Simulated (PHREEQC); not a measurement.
Part of a PHREEQC output (ion-association model, phreeqc.dat) (species under 1e-09 mol/kgw left out):

```
Initial solution 1.

-----------------------------Solution composition------------------------------

	Elements           Molality       Moles

	B                 4.600e-03   4.600e-03
	Cu(2)             2.300e-03   2.300e-03
	F                 1.840e-02   1.840e-02
	Li                2.400e-02   2.400e-02
	S(6)              1.400e-02   1.400e-02
	Zn                2.000e-03   2.000e-03

----------------------------Description of solution----------------------------

                                       pH  =   3.369      Charge balance
                                       pe  =   4.000
    Specific Conductance (µS/cm,  86°C)  = 7118
                        Density (g/cm³)  =   0.96995
                               Volume (L)  =   1.03338
                        Activity of water  =   0.999
                 Ionic strength (mol/kgw)  =   4.226e-02
                       Mass of water (kg)  =   1.000e+00
                 Total alkalinity (eq/kg)  =  -1.380e-02
                       Temperature (°C)  =  86.00
                  Electrical balance (eq)  =   3.278e-12
 Percent error, 100*(Cat-|An|)/(Cat+|An|)  =   0.00
                               Iterations  =   8
                                  Total H  = 1.110282e+02
                                  Total O  = 5.557010e+01

----------------------------Distribution of species----------------------------

                                               Log       Log       Log    mole V
   Species          Molality    Activity  Molality  Activity     Gamma  cm³/mol

   H+              5.058e-04   4.274e-04    -3.296    -3.369    -0.073      0.00
   H2O             5.551e+01   9.991e-01     1.744    -0.000     0.000     18.61
B             4.600e-03
   H3BO3           2.098e-03   2.118e-03    -2.678    -2.674     0.004     41.92
   BF4-            1.544e-03   1.251e-03    -2.811    -2.903    -0.091     (0)
   BF2(OH)2-       6.221e-04   5.039e-04    -3.206    -3.298    -0.091     (0)
   BF3OH-          3.308e-04   2.680e-04    -3.480    -3.572    -0.091     (0)
   BF(OH)3-        5.065e-06   4.103e-06    -5.295    -5.387    -0.091     (0)
   H2BO3-          8.871e-09   7.186e-09    -8.052    -8.143    -0.091     (0)
Cu(2)         2.300e-03
   Cu+2            1.380e-03   6.367e-04    -2.860    -3.196    -0.336    -27.87
   CuSO4           8.551e-04   8.634e-04    -3.068    -3.064     0.004     17.14
   CuF+            6.515e-05   5.278e-05    -4.186    -4.278    -0.091     (0)
   Cu2(OH)2+2      3.434e-08   1.479e-08    -7.464    -7.830    -0.366     (0)
   CuOH+           1.844e-08   1.488e-08    -7.734    -7.827    -0.093     (0)
F             1.840e-02
   HF              6.116e-03   6.175e-03    -2.214    -2.209     0.004     13.98
   F-              3.570e-03   2.863e-03    -2.447    -2.543    -0.096     -2.74
   BF4-            1.544e-03   1.251e-03    -2.811    -2.903    -0.091     (0)
   BF2(OH)2-       6.221e-04   5.039e-04    -3.206    -3.298    -0.091     (0)
   BF3OH-          3.308e-04   2.680e-04    -3.480    -3.572    -0.091     (0)
   HF2-            9.173e-05   7.431e-05    -4.038    -4.129    -0.091     22.38
   CuF+            6.515e-05   5.278e-05    -4.186    -4.278    -0.091     (0)
   ZnF+            4.657e-05   3.772e-05    -4.332    -4.423    -0.091     (0)
   BF(OH)3-        5.065e-06   4.103e-06    -5.295    -5.387    -0.091     (0)
Li            2.400e-02
   Li+             2.351e-02   1.938e-02    -1.629    -1.713    -0.084     -2.46
   LiSO4-          4.854e-04   3.961e-04    -3.314    -3.402    -0.088     (0)
S(6)          1.400e-02
   SO4-2           1.060e-02   4.682e-03    -1.975    -2.330    -0.355     15.61
   HSO4-           1.170e-03   9.478e-04    -2.932    -3.023    -0.091     41.44
   CuSO4           8.551e-04   8.634e-04    -3.068    -3.064     0.004     17.14
   ZnSO4           7.922e-04   8.000e-04    -3.101    -3.097     0.004     16.50
   LiSO4-          4.854e-04   3.961e-04    -3.314    -3.402    -0.088     (0)
   Zn(SO4)2-2      4.787e-05   2.062e-05    -4.320    -4.686    -0.366     15.24
Zn            2.000e-03
   Zn+2            1.113e-03   4.936e-04    -2.953    -3.307    -0.353    -28.27
   ZnSO4           7.922e-04   8.000e-04    -3.101    -3.097     0.004     16.50
   Zn(SO4)2-2      4.787e-05   2.062e-05    -4.320    -4.686    -0.366     15.24
   ZnF+            4.657e-05   3.772e-05    -4.332    -4.423    -0.091     (0)
   ZnOH+           7.275e-08   5.893e-08    -7.138    -7.230    -0.091     (0)

------------------------------Saturation indices-------------------------------

  Phase               SI** log IAP   log K(359 K,   1 atm)

  H2(g)           -14.99    -18.11   -3.12  H2
  H2O(g)           -0.23     -0.00    0.23  H2O
  O2(g)           -36.71    -39.82   -3.11  O2
  Zn(OH)2(e)       -8.07      3.43   11.50  Zn(OH)2

**For a gas, SI = log10(fugacity). Fugacity = pressure * phi / 1 atm.
  For ideal gases, phi = 1.
```

Question: What share of the F does its main species hold, and what mean charge does dissolved F carry?

Answer: BF4- holds 34 % of the F; over all its species the charge per F is -0.33.

No solid was allowed to form. Away from 25 °C the constants follow the database's enthalpies or fits; those with neither stay at their 25 °C values. Real BF4- forms and hydrolyses slowly; the run takes it at equilibrium. Rows of some solids may be left out of the saturation table. The pe isn't typed and stays at its default of 4, so the indices of metals, sulfur and redox gases mean little. The printed conductance leaves out ions that have no diffusion coefficient in the database. Solids whose constants lack an enthalpy keep their 25 °C log K in the table.
